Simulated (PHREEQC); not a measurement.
Part of a PHREEQC output (ion-association model, phreeqc.dat) (species under 1e-09 mol/kgw left out):

```
Initial solution 1.

-----------------------------Solution composition------------------------------

	Elements           Molality       Moles

	C(4)              3.908e-04   3.908e-04  Equilibrium with CO2(g)
	F                 2.339e-02   2.339e-02
	N(-3)             1.010e-02   1.010e-02
	P                 6.000e-04   6.000e-04
	Si                4.900e-05   4.900e-05

----------------------------Description of solution----------------------------

                                       pH  =   3.009      Charge balance
                                       pe  =   4.000
    Specific Conductance (µS/cm,  20°C)  = 1400
                        Density (g/cm³)  =   0.99856
                               Volume (L)  =   1.00216
                        Activity of water  =   0.999
                 Ionic strength (mol/kgw)  =   1.122e-02
                       Mass of water (kg)  =   1.000e+00
                 Total alkalinity (eq/kg)  =  -1.390e-02
                       Total CO2 (mol/kg)  =   3.908e-04
                       Temperature (°C)  =  20.00
                  Electrical balance (eq)  =   2.914e-18
 Percent error, 100*(Cat-|An|)/(Cat+|An|)  =   0.00
                               Iterations  =  17
                                  Total H  = 1.110677e+02
                                  Total O  = 5.550940e+01

----------------------------Distribution of species----------------------------

                                               Log       Log       Log    mole V
   Species          Molality    Activity  Molality  Activity     Gamma  cm³/mol

   H+              1.075e-03   9.790e-04    -2.968    -3.009    -0.041      0.00
   H2O             5.551e+01   9.994e-01     1.744    -0.000     0.000     18.05
C(4)          3.908e-04
   CO2             3.906e-04   3.916e-04    -3.408    -3.407     0.001     34.19
   HCO3-           1.841e-07   1.659e-07    -6.735    -6.780    -0.045     24.37
   (CO2)2          2.369e-09   2.375e-09    -8.625    -8.624     0.001     68.37
F             2.339e-02
   HF              1.211e-02   1.214e-02    -1.917    -1.916     0.001     12.26
   F-              1.009e-02   9.040e-03    -1.996    -2.044    -0.048     -1.32
   HF2-            4.497e-04   4.038e-04    -3.347    -3.394    -0.047     21.88
   SiF6-2          4.900e-05   3.218e-05    -4.310    -4.492    -0.183     42.50
N(-3)         1.010e-02
   NH4+            1.010e-02   9.014e-03    -1.996    -2.045    -0.049     17.85
   NH3             3.654e-09   3.663e-09    -8.437    -8.436     0.001     24.19
P             6.000e-04
   H2PO4-          5.347e-04   4.820e-04    -3.272    -3.317    -0.045     33.40
   H3PO4           6.522e-05   6.538e-05    -4.186    -4.185     0.001     47.12
   HPO4-2          4.524e-08   2.971e-08    -7.345    -7.527    -0.183      7.12
Si            4.900e-05
   SiF6-2          4.900e-05   3.218e-05    -4.310    -4.492    -0.183     42.50

------------------------------Saturation indices-------------------------------

  Phase               SI** log IAP   log K(293 K,   1 atm)

  Chalcedony       -6.97    -10.58   -3.61  SiO2
  CO2(g)           -2.00     -3.41   -1.41  CO2	 Pressure   0.0 atm, phi 1.000
  H2(g)           -14.06    -17.15   -3.09  H2
  H2O(g)           -1.63     -0.00    1.63  H2O
  NH3(g)          -10.34     -8.44    1.90  NH3
  O2(g)           -56.87    -59.73   -2.85  O2
  Quartz           -6.52    -10.58   -4.06  SiO2
  SiO2(a)          -7.82    -10.58   -2.75  SiO2

**For a gas, SI = log10(fugacity). Fugacity = pressure * phi / 1 atm.
  For ideal gases, phi = 1.
```

Task: What share of the P does its main species hold, and what mean charge does dissolved P carry?

Result: H2PO4- holds 89 % of the P; over all its species the charge per P is -0.89.

No solid was allowed to form. Species that the database lacks are ignored. SiF6-2 is the database's only silicon fluoride. Rows of some solids may be left out of the saturation table. The pe isn't typed and stays at its default of 4, so the indices of metals, sulfur and redox gases mean little. The printed conductance leaves out ions that have no diffusion coefficient in the database.
